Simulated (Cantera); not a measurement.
Input (Python, Cantera) and output of one run.

```python
import numpy as np
import cantera as ct

gas_names = """
    Hg NO N
""".split()
cond_names = """
    HgO(s)
""".split()


def load(file, names, dense=False):
    # The tables refer to 1 bar. Condensed volumes are neglected.
    table = {s.name: s for s in ct.Species.list_from_file(file)}
    out = []
    for n in names:
        d = dict(table[n].input_data)
        d["thermo"] = dict(d["thermo"], **{"reference-pressure": 1e5})
        if dense:
            d["equation-of-state"] = {"model": "constant-volume", "density": "1e6 g/cm^3"}
        out.append(ct.Species.from_dict(d))
    return out


species = {s.name: s for s in load("nasa_gas.yaml", gas_names) + load("nasa_condensed.yaml", cond_names)}
# Each term lists the table entries of one substance; the one whose range holds T is used.
reactions = {
    'Hg(g) + NO(g) = HgO + N(g)':
        [(-1, ['Hg']), (-1, ['NO']), (1, ['HgO(s)']), (1, ['N'])],
}


def pick(names, T):
    return next(species[n] for n in names if species[n].thermo.min_temp <= T <= species[n].thermo.max_temp)


results = []
for label, terms in reactions.items():
    print(label)
    print("     T/K   dH/kJ  dS/(J/K)   dG/kJ   log10 K")
    for T in [300, 523, 573, 623, 673, 723, 773, 823]:
        used = [(nu, pick(names, T)) for nu, names in terms]
        dH = sum(nu * s.thermo.h(T) for nu, s in used) / 1e6
        dS = sum(nu * s.thermo.s(T) for nu, s in used) / 1e3
        dG = dH - T * dS / 1e3
        logK = -dG * 1e6 / (ct.gas_constant * T * np.log(10))
        results.append((label, T, dH, dS, dG, logK, [s.name for _, s in used]))
        print(f"{T:8g} {dH:8.1f} {dS:8.1f} {dG:8.1f} {logK:8.2f}")
```

It prints:

```
Hg(g) + NO(g) = HgO + N(g)
     T/K   dH/kJ  dS/(J/K)   dG/kJ   log10 K
     300    229.3   -162.0    277.9   -48.38
     523    233.4   -152.0    312.9   -31.25
     573    234.5   -150.0    320.4   -29.21
     623    235.6   -148.1    327.9   -27.49
     673    236.8   -146.2    335.2   -26.02
     723    238.0   -144.5    342.5   -24.74
     773    239.2   -142.9    349.7   -23.63
     823    240.5   -141.3    356.8   -22.64
```

Source: NASA polynomial tables (part measured, part estimated), evaluated in Cantera. Condensed species are held in their standard states even where they would react or evaporate.
